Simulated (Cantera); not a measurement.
Source: NASA polynomial tables (part measured, part estimated), evaluated in Cantera. Values are per mole of reaction as written; species without (g) are pure solids or liquids, kept so even where they would boil at 1 bar.

**Question.** Between 350 and 600 K, where is each reaction favourable under standard conditions?
- 4 H(g) + Ni3S4 ⇌ 2 H2S(g) + Ni3S2

**Answer.** 
- 4 H(g) + Ni3S4 ⇌ 2 H2S(g) + Ni3S2: ΔG° is -793 kJ at 350 K and -761 kJ at 600 K; it stays negative (K > 1). ΔH° is -848 kJ and ΔS° -146 J/K at 600 K.
